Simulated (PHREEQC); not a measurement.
PHREEQC input (ion-association model, wateq4f.dat):

```
SOLUTION 1
  temp 85
  units mmol/kgw
  pH 7 charge
  N(-3) 4.5
  Si 19
  Na 38
END
```

Output (species under 1e-08 mol/kgw left out):

```
Initial solution 1.

-----------------------------Solution composition------------------------------

	Elements           Molality       Moles

	N(-3)             4.500e-03   4.500e-03
	Na                3.800e-02   3.800e-02
	Si                1.900e-02   1.900e-02

----------------------------Description of solution----------------------------

                                       pH  =  10.680      Charge balance
                                       pe  =   4.000
                        Activity of water  =   0.999
                 Ionic strength (mol/kgw)  =   3.953e-02
                       Mass of water (kg)  =   1.000e+00
                 Total alkalinity (eq/kg)  =   4.250e-02
                       Temperature (°C)  =  85.00
                  Electrical balance (eq)  =   6.245e-17
 Percent error, 100*(Cat-|An|)/(Cat+|An|)  =   0.00
                               Iterations  =   9
                                  Total H  = 1.110998e+02
                                  Total O  = 5.560015e+01

----------------------------Distribution of species----------------------------

                                               Log       Log       Log    mole V
   Species          Molality    Activity  Molality  Activity     Gamma  cm³/mol

   OH-             1.793e-02   1.448e-02    -1.746    -1.839    -0.093     (0)
   H2O             5.551e+01   9.986e-01     1.744    -0.001     0.000     18.60
N(-3)         4.500e-03
   NH3             4.494e-03   4.494e-03    -2.347    -2.347     0.000     (0)
   NH4+            6.105e-06   4.973e-06    -5.214    -5.303    -0.089     (0)
Na            3.800e-02
   Na+             3.800e-02   3.106e-02    -1.420    -1.508    -0.088     (0)
Si            1.900e-02
   H3SiO4-         1.703e-02   1.382e-02    -1.769    -1.859    -0.091     (0)
   H2SiO4-2        1.522e-03   7.006e-04    -2.818    -3.155    -0.337     (0)
   H4SiO4          4.496e-04   4.537e-04    -3.347    -3.343     0.004     (0)

------------------------------Saturation indices-------------------------------

  Phase               SI** log IAP   log K(358 K,   1 atm)

  Chalcedony       -0.37     -3.34   -2.97  SiO2
  Cristobalite     -0.43     -3.34   -2.91  SiO2
  H2(g)           -29.36    -32.73   -3.37  H2
  H2O(g)           -0.22     -0.00    0.22  H2O
  NH3(g)           -3.11     -2.35    0.77  NH3
  O2(g)            -7.70    -10.81   -3.11  O2
  Quartz           -0.10     -3.34   -3.24  SiO2
  Silicagel        -0.87     -3.34   -2.47  SiO2
  SiO2(a)          -1.04     -3.34   -2.30  SiO2

**For a gas, SI = log10(fugacity). Fugacity = pressure * phi / 1 atm.
  For ideal gases, phi = 1.
```

This is a speciation only: nothing precipitates in the calculation. At this temperature some constants are extrapolated from 25 °C, and those without enthalpy data are left unchanged. Rows of some solids may be left out of the saturation table. The pe isn't typed and stays at its default of 4, so the indices of metals, sulfur and redox gases mean little. Solids whose constants lack an enthalpy keep their 25 °C log K in the table.
